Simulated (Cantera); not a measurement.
# Reactions in the system C-Cl-H-Ti

Standard-state values (1 bar) from the NASA 1993 polynomials, evaluated with Cantera. Values are per mole of reaction as written; species without (g) are pure solids or liquids, kept so even where they would boil at 1 bar. TiC: taken at fixed stoichiometry.

3 CH2Cl2(g) + TiCl2 → TiCl4(g) + C2H6(g) + CCl4(g)

| T (K) | ΔH° (kJ) | ΔS° (J/K) | ΔG° (kJ) | log10 K |
|---|---|---|---|---|
| 473 | -140.2 | -1.8 | -139.4 | 15.39 |
| 483 | -140.2 | -1.7 | -139.3 | 15.07 |
| 493 | -140.2 | -1.7 | -139.3 | 14.76 |
| 503 | -140.2 | -1.7 | -139.3 | 14.47 |
| 513 | -140.1 | -1.7 | -139.3 | 14.18 |
| 523 | -140.1 | -1.6 | -139.3 | 13.91 |
| 533 | -140.1 | -1.6 | -139.3 | 13.65 |
| 543 | -140.1 | -1.6 | -139.2 | 13.39 |

3 HCl(g) + TiC + Cl(g) → TiCl4(g) + CH3(g)

| T (K) | ΔH° (kJ) | ΔS° (J/K) | ΔG° (kJ) | log10 K |
|---|---|---|---|---|
| 473 | -278.0 | -205.2 | -181.0 | 19.99 |
| 483 | -278.1 | -205.3 | -178.9 | 19.35 |
| 493 | -278.2 | -205.5 | -176.9 | 18.74 |
| 503 | -278.3 | -205.6 | -174.8 | 18.16 |
| 513 | -278.4 | -205.8 | -172.8 | 17.59 |
| 523 | -278.4 | -205.9 | -170.7 | 17.05 |
| 533 | -278.5 | -206.1 | -168.7 | 16.53 |
| 543 | -278.6 | -206.2 | -166.6 | 16.03 |

C6H6(g) + 10 TiCl3 + 10 HCl(g) → 10 TiCl4 + 2 C3H8(g)

```csv
T (K),ΔH° (kJ),ΔS° (J/K),ΔG° (kJ),log10 K
473,-148.8,-353.2,18.3,-2.02
483,-146.2,-347.8,21.8,-2.36
493,-143.6,-342.5,25.2,-2.67
503,-141.0,-337.3,28.6,-2.97
513,-138.4,-332.2,32.0,-3.26
523,-135.8,-327.2,35.3,-3.52
533,-133.2,-322.3,38.5,-3.78
543,-130.6,-317.5,41.7,-4.01
```

12 HCl(g) + 3 C2H2(g) + 4 Ti → 3 C2H6(g) + 4 TiCl3

```tsv
T (K)	ΔH° (kJ)	ΔS° (J/K)	ΔG° (kJ)	log10 K
473	-2718.7	-1730.9	-1899.9	209.81
483	-2718.6	-1730.9	-1882.6	203.59
493	-2718.6	-1730.7	-1865.3	197.63
503	-2718.5	-1730.5	-1848.0	191.91
513	-2718.4	-1730.3	-1830.7	186.40
523	-2718.2	-1730.0	-1813.4	181.11
533	-2718.1	-1729.7	-1796.1	176.02
543	-2717.9	-1729.4	-1778.8	171.11
```
